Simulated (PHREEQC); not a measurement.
Model water analysis in mmol/kgw, 20 °C, pH 6.41:

```json
[
 {"constituent": "Na", "mmol/kgw": "445"},
 {"constituent": "K", "mmol/kgw": "73.7"},
 {"constituent": "Ca", "mmol/kgw": "9.97"},
 {"constituent": "Mg", "mmol/kgw": "26.5"},
 {"constituent": "Cl", "mmol/kgw": "410"},
 {"constituent": "S(6)", "mmol/kgw": "80.5"},
 {"constituent": "Alkalinity (meq/kgw)", "mmol/kgw": "3.8"},
 {"constituent": "Fe(2)", "mmol/kgw": "0.362"},
 {"constituent": "Si", "mmol/kgw": "1.5"},
 {"constituent": "Sr", "mmol/kgw": "18"},
 {"constituent": "Br", "mmol/kgw": "6.23"},
 {"constituent": "Mn(2)", "mmol/kgw": "2.28"}
]
```

Cl is adjusted to close the charge balance.
Valence states are taken as typed.

Equilibrium calculation in PHREEQC: ion-association model, phreeqc.dat.

**Question.** The ionic strength comes out as 0.666 mol/kgw. What activity coefficients do MnCl+, NaCO3-, SO4-2, FeCl+, CaHCO3+ get?

**Answer.** MnCl+ 0.67, NaCO3- 0.75, SO4-2 0.18, FeCl+ 0.75, CaHCO3+ 0.70.

This is a speciation only: nothing precipitates in the calculation. Examples of supersaturated solids here: Celestite, Rhodochrosite. Others may be too.
